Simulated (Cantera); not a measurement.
A Cantera script and what it prints.

```python
import numpy as np
import cantera as ct

gas_names = [...]  # 87 gases of nasa_gas.yaml made of C, H, Si
cond_names = """
    C(gr) C6H6(L) C7H8(L) C8H18(L),n-octa Si(cr) Si(L) SiC(b)
""".split()


# ... load() reads the species with a 1 bar reference pressure and builds the phases ...
atoms = {
    'SiC': {'Si': 1, 'C': 1},
    'Si': {'Si': 1},
    'H2': {'H': 2},
    'C': {'C': 1},
}
top_T = {'C(gr)': 4500, 'SiC(b)': 3050}  # K; cautious upper limits of use, not melting points


# ... equilibrate(T, P, feed) seeds the gas with the atoms and calls Mixture.equilibrate('TP', solver="vcs", rtol=1e-11, max_steps=5000) ...
results = []
P = 6400  # Pa
for T in [1825, 1900, 1975, 2050, 2125, 2200, 2275, 2350, 2425, 2500, 2575, 2650, 2725]:
    for m in [0.047, 0.059, 0.073, 0.09, 0.11, 0.14, 0.17, 0.21, 0.26, 0.33, 0.41, 0.5, 0.63]:
        feed = {'SiC': 1, 'Si': 0.06, 'H2': 0.01, 'C': m}  # mol
        mix = equilibrate(T, P, feed)
        results.append((T, P, feed, dict(zip(mix.species_names, mix.species_moles))))

for T, P, feed, n in results:
    print(f"{T:7g} {feed['C']:10.4g}  " + (" + ".join(c for c in cond_names if n.get(c, 0) > 1e-12) or "gas only"))
```

It prints:

```
   1825      0.047  Si(L) + SiC(b)
   1825      0.059  Si(L) + SiC(b)
   1825      0.073  C(gr) + SiC(b)
   1825       0.09  C(gr) + SiC(b)
   1825       0.11  C(gr) + SiC(b)
   1825       0.14  C(gr) + SiC(b)
   1825       0.17  C(gr) + SiC(b)
   1825       0.21  C(gr) + SiC(b)
   1825       0.26  C(gr) + SiC(b)
   1825       0.33  C(gr) + SiC(b)
   1825       0.41  C(gr) + SiC(b)
   1825        0.5  C(gr) + SiC(b)
   1825       0.63  C(gr) + SiC(b)
   1900      0.047  Si(L) + SiC(b)
   1900      0.059  Si(L) + SiC(b)
   1900      0.073  C(gr) + SiC(b)
   1900       0.09  C(gr) + SiC(b)
   1900       0.11  C(gr) + SiC(b)
   1900       0.14  C(gr) + SiC(b)
   1900       0.17  C(gr) + SiC(b)
   1900       0.21  C(gr) + SiC(b)
   1900       0.26  C(gr) + SiC(b)
   1900       0.33  C(gr) + SiC(b)
   1900       0.41  C(gr) + SiC(b)
   1900        0.5  C(gr) + SiC(b)
   1900       0.63  C(gr) + SiC(b)
   1975      0.047  Si(L) + SiC(b)
   1975      0.059  Si(L) + SiC(b)
   1975      0.073  C(gr) + SiC(b)
   1975       0.09  C(gr) + SiC(b)
   1975       0.11  C(gr) + SiC(b)
   1975       0.14  C(gr) + SiC(b)
   1975       0.17  C(gr) + SiC(b)
   1975       0.21  C(gr) + SiC(b)
   1975       0.26  C(gr) + SiC(b)
   1975       0.33  C(gr) + SiC(b)
   1975       0.41  C(gr) + SiC(b)
   1975        0.5  C(gr) + SiC(b)
   1975       0.63  C(gr) + SiC(b)
   2050      0.047  Si(L) + SiC(b)
   2050      0.059  Si(L) + SiC(b)
   2050      0.073  C(gr) + SiC(b)
   2050       0.09  C(gr) + SiC(b)
   2050       0.11  C(gr) + SiC(b)
   2050       0.14  C(gr) + SiC(b)
   2050       0.17  C(gr) + SiC(b)
   2050       0.21  C(gr) + SiC(b)
   2050       0.26  C(gr) + SiC(b)
   2050       0.33  C(gr) + SiC(b)
   2050       0.41  C(gr) + SiC(b)
   2050        0.5  C(gr) + SiC(b)
   2050       0.63  C(gr) + SiC(b)
   2125      0.047  Si(L) + SiC(b)
   2125      0.059  Si(L) + SiC(b)
   2125      0.073  C(gr) + SiC(b)
   2125       0.09  C(gr) + SiC(b)
   2125       0.11  C(gr) + SiC(b)
   2125       0.14  C(gr) + SiC(b)
   2125       0.17  C(gr) + SiC(b)
   2125       0.21  C(gr) + SiC(b)
   2125       0.26  C(gr) + SiC(b)
   2125       0.33  C(gr) + SiC(b)
   2125       0.41  C(gr) + SiC(b)
   2125        0.5  C(gr) + SiC(b)
   2125       0.63  C(gr) + SiC(b)
   2200      0.047  Si(L) + SiC(b)
   2200      0.059  Si(L) + SiC(b)
   2200      0.073  C(gr) + SiC(b)
   2200       0.09  C(gr) + SiC(b)
   2200       0.11  C(gr) + SiC(b)
   2200       0.14  C(gr) + SiC(b)
   2200       0.17  C(gr) + SiC(b)
   2200       0.21  C(gr) + SiC(b)
   2200       0.26  C(gr) + SiC(b)
   2200       0.33  C(gr) + SiC(b)
   2200       0.41  C(gr) + SiC(b)
   2200        0.5  C(gr) + SiC(b)
   2200       0.63  C(gr) + SiC(b)
   2275      0.047  Si(L) + SiC(b)
   2275      0.059  Si(L) + SiC(b)
   2275      0.073  C(gr) + SiC(b)
   2275       0.09  C(gr) + SiC(b)
   2275       0.11  C(gr) + SiC(b)
   2275       0.14  C(gr) + SiC(b)
   2275       0.17  C(gr) + SiC(b)
   2275       0.21  C(gr) + SiC(b)
   2275       0.26  C(gr) + SiC(b)
   2275       0.33  C(gr) + SiC(b)
   2275       0.41  C(gr) + SiC(b)
   2275        0.5  C(gr) + SiC(b)
   2275       0.63  C(gr) + SiC(b)
   2350      0.047  Si(L) + SiC(b)
   2350      0.059  Si(L) + SiC(b)
   2350      0.073  C(gr) + SiC(b)
   2350       0.09  C(gr) + SiC(b)
   2350       0.11  C(gr) + SiC(b)
   2350       0.14  C(gr) + SiC(b)
   2350       0.17  C(gr) + SiC(b)
   2350       0.21  C(gr) + SiC(b)
   2350       0.26  C(gr) + SiC(b)
   2350       0.33  C(gr) + SiC(b)
   2350       0.41  C(gr) + SiC(b)
   2350        0.5  C(gr) + SiC(b)
   2350       0.63  C(gr) + SiC(b)
   2425      0.047  Si(L) + SiC(b)
   2425      0.059  Si(L) + SiC(b)
   2425      0.073  C(gr) + SiC(b)
   2425       0.09  C(gr) + SiC(b)
   2425       0.11  C(gr) + SiC(b)
   2425       0.14  C(gr) + SiC(b)
   2425       0.17  C(gr) + SiC(b)
   2425       0.21  C(gr) + SiC(b)
   2425       0.26  C(gr) + SiC(b)
   2425       0.33  C(gr) + SiC(b)
   2425       0.41  C(gr) + SiC(b)
   2425        0.5  C(gr) + SiC(b)
   2425       0.63  C(gr) + SiC(b)
   2500      0.047  Si(L) + SiC(b)
   2500      0.059  SiC(b)
   2500      0.073  C(gr) + SiC(b)
   2500       0.09  C(gr) + SiC(b)
   2500       0.11  C(gr) + SiC(b)
   2500       0.14  C(gr) + SiC(b)
   2500       0.17  C(gr) + SiC(b)
   2500       0.21  C(gr) + SiC(b)
   2500       0.26  C(gr) + SiC(b)
   2500       0.33  C(gr) + SiC(b)
   2500       0.41  C(gr) + SiC(b)
   2500        0.5  C(gr) + SiC(b)
   2500       0.63  C(gr) + SiC(b)
   2575      0.047  Si(L) + SiC(b)
   2575      0.059  SiC(b)
   2575      0.073  C(gr) + SiC(b)
   2575       0.09  C(gr) + SiC(b)
   2575       0.11  C(gr) + SiC(b)
   2575       0.14  C(gr) + SiC(b)
   2575       0.17  C(gr) + SiC(b)
   2575       0.21  C(gr) + SiC(b)
   2575       0.26  C(gr) + SiC(b)
   2575       0.33  C(gr) + SiC(b)
   2575       0.41  C(gr) + SiC(b)
   2575        0.5  C(gr) + SiC(b)
   2575       0.63  C(gr) + SiC(b)
   2650      0.047  Si(L) + SiC(b)
   2650      0.059  SiC(b)
   2650      0.073  C(gr) + SiC(b)
   2650       0.09  C(gr) + SiC(b)
   2650       0.11  C(gr) + SiC(b)
   2650       0.14  C(gr) + SiC(b)
   2650       0.17  C(gr) + SiC(b)
   2650       0.21  C(gr) + SiC(b)
   2650       0.26  C(gr) + SiC(b)
   2650       0.33  C(gr) + SiC(b)
   2650       0.41  C(gr) + SiC(b)
   2650        0.5  C(gr) + SiC(b)
   2650       0.63  C(gr) + SiC(b)
   2725      0.047  Si(L) + SiC(b)
   2725      0.059  C(gr) + SiC(b)
   2725      0.073  C(gr) + SiC(b)
   2725       0.09  C(gr) + SiC(b)
   2725       0.11  C(gr) + SiC(b)
   2725       0.14  C(gr) + SiC(b)
   2725       0.17  C(gr) + SiC(b)
   2725       0.21  C(gr) + SiC(b)
   2725       0.26  C(gr) + SiC(b)
   2725       0.33  C(gr) + SiC(b)
   2725       0.41  C(gr) + SiC(b)
   2725        0.5  C(gr) + SiC(b)
   2725       0.63  C(gr) + SiC(b)
```

These are equilibrium values from Cantera (NASA tables, ideal gas, pure condensed phases), not measurements of a reactor. Mutual solubility and eutectic melting of coexisting phases are not modelled.
